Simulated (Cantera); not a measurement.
Stirred combustor or abatement burner

A perfectly stirred reactor is fed with C2H6 : O2 : N2 = 1 : 7.95 : 29.9 (molar parts), at 0.330 bar; it is adiabatic with a 375 K inlet, and is followed from long to short residence time, starting on the burning branch (τ in s: 0.024, 0.012, 0.0056, 0.0027, 0.0013, 0.00064, 0.00031, 0.00015, 7.3e-05, 3.6e-05).

Computed with Cantera and GRI-Mech 3.0 (53 species, 325 reactions).

```csv
τ (s),T (K),x C2H6,x O2,x CH2CO,x HCN,x C2H2
0.024,1414,1.53e-5,0.114,1.10e-5,8.76e-10,5.91e-7
0.012,1398,2.52e-5,0.114,1.44e-5,1.56e-9,5.90e-7
0.0056,1370,4.80e-5,0.116,2.04e-5,3.14e-9,6.46e-7
0.0027,1318,0.000118,0.119,3.51e-5,6.35e-9,1.06e-6
0.0013,375,0.0257,0.205,<1e-12,<1e-12,<1e-12
0.00064,375,0.0257,0.205,<1e-12,<1e-12,<1e-12
0.00031,375,0.0257,0.205,<1e-12,<1e-12,<1e-12
0.00015,375,0.0257,0.205,<1e-12,<1e-12,<1e-12
7.3e-5,375,0.0257,0.205,<1e-12,<1e-12,<1e-12
3.6e-5,375,0.0257,0.205,<1e-12,<1e-12,<1e-12
```
x: mole fraction; the columns are a selection and need not sum to one.
